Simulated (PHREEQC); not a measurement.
## City or well water: speciation

A made-up water analysis in mmol/kgw, 20 °C, pH 6.81, pe 0.3:

| constituent | mmol/kgw |
|---|---|
| Na | 0.463 |
| K | 0.0308 |
| Ca | 0.593 |
| Mg | 0.0493 |
| Cl | 1.11 |
| S(6) | 0.141 |
| Alkalinity (meq/kgw) | 0.407 |
| Fe(2) | 0.00409 |
| Ba | 0.00261 |
| Zn | 0.000756 |

Valence states are taken as typed.

The numbers come from PHREEQC with the ion-association model, wateq4f.dat.

This is a speciation only: nothing precipitates in the calculation.

Problem. What charge-balance error does the model give?

Solution. charge-balance error -0.2 %.

Problem. In which forms is C present?

Solution. HCO3- 73 %, CO2 26 % of the C.

Examples of supersaturated solids here: Barite. Others may be too.
